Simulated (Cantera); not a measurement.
Input (Python, Cantera):

```python
import numpy as np
import cantera as ct

gas = ct.Solution("gri30.yaml")
gas.TPX = 950, 62000, {'C2H4': 1, 'O2': 1.88, 'N2': 7.05}
reactor = ct.IdealGasConstPressureReactor(gas, energy="on", clone=False)
net = ct.ReactorNet([reactor])
net.rtol, net.atol = 1e-08, 1e-16
show = ['C2H4', 'O2', 'CH2O', 'HCO', 'H', 'C2H6']
times = np.geomspace(8e-06, 4, 15)

steps = ct.SolutionArray(gas, extra=["t"])
rows = []
print(f"{'t/s':>10s}{'T/K':>9s}{'P/Pa':>11s}" + "".join(f"{s:>11s}" for s in show))
for t in times:
    while net.time < t:
        t_next = net.step()
        steps.append(gas.state, t=t_next)
    rows.append([np.interp(t, steps.t, y) for y in (steps.T, steps.P, *steps(*show).X.T)])
    print(f"{t:10.3e}{rows[-1][0]:9.1f}{rows[-1][1]:11.4g}" + "".join(f"{x:11.3e}" for x in rows[-1][2:]))
rate = np.gradient(steps.T, steps.t)
print("integrator steps:", len(steps.t))
if steps.T.max() > steps.T[0] + 200:
    print(f"time of steepest temperature rise: {steps.t[rate.argmax()]:.4e} s")
gas.TPX = 950, 62000, {'C2H4': 1, 'O2': 1.88, 'N2': 7.05}
gas.equilibrate("HP")
print(f"equilibrium (HP): T = {gas.T:.1f} K  " + "  ".join(f"{s} {gas[s].X[0]:.3e}" for s in show))
```

Result:

```
       t/s      T/K       P/Pa       C2H4         O2       CH2O        HCO          H       C2H6
 8.000e-06    950.0    6.2e+04  1.007e-01  1.893e-01  1.175e-17  1.471e-19  3.035e-18  3.085e-30
 2.042e-05    950.0    6.2e+04  1.007e-01  1.893e-01  3.462e-17  2.221e-19  4.360e-18  1.189e-29
 5.215e-05    950.0    6.2e+04  1.007e-01  1.893e-01  1.114e-16  3.015e-19  5.325e-18  9.686e-29
 1.331e-04    950.0    6.2e+04  1.007e-01  1.893e-01  3.473e-16  3.621e-19  5.970e-18  7.817e-28
 3.399e-04    950.0    6.2e+04  1.007e-01  1.893e-01  1.048e-15  4.326e-19  6.653e-18  6.256e-27
 8.678e-04    950.0    6.2e+04  1.007e-01  1.893e-01  3.257e-15  5.732e-19  7.986e-18  5.778e-26
 2.216e-03    950.0    6.2e+04  1.007e-01  1.893e-01  1.112e-14  8.400e-19  1.056e-17  6.392e-25
 5.657e-03    950.0    6.2e+04  1.007e-01  1.893e-01  4.026e-14  1.164e-18  1.392e-17  6.261e-24
 1.444e-02    950.0    6.2e+04  1.007e-01  1.893e-01  1.343e-13  1.365e-18  1.691e-17  6.938e-23
 3.687e-02    950.0    6.2e+04  1.007e-01  1.893e-01  4.144e-13  1.660e-18  2.298e-17  1.014e-21
 9.414e-02    950.0    6.2e+04  1.007e-01  1.893e-01  1.417e-12  2.678e-18  4.414e-17  1.941e-20
 2.404e-01    950.0    6.2e+04  1.007e-01  1.893e-01  7.470e-12  8.635e-18  1.678e-16  5.367e-19
 6.137e-01    950.0    6.2e+04  1.007e-01  1.893e-01  1.607e-10  1.563e-16  3.224e-15  4.820e-17
 1.567e+00   2552.2    6.2e+04  1.722e-20  3.195e-04  2.104e-09  1.128e-07  9.936e-03  4.547e-26
 4.000e+00   2552.2    6.2e+04  1.722e-20  3.195e-04  2.104e-09  1.128e-07  9.936e-03  4.547e-26
integrator steps: 2301
time of steepest temperature rise: 1.3921e+00 s
equilibrium (HP): T = 2552.2 K  C2H4 1.843e-20  O2 3.195e-04  CH2O 2.104e-09  HCO 1.128e-07  H 9.936e-03  C2H6 5.771e-26
```

Model: GRI-Mech 3.0 (53 species, 325 reactions), integrated in Cantera. GRI-Mech 3.0 was tuned for natural gas; its chemistry of ethylene as a main component is partial and can be far from experiment. Below about 1000 K GRI-Mech 3.0 lacks low-temperature oxidation paths.
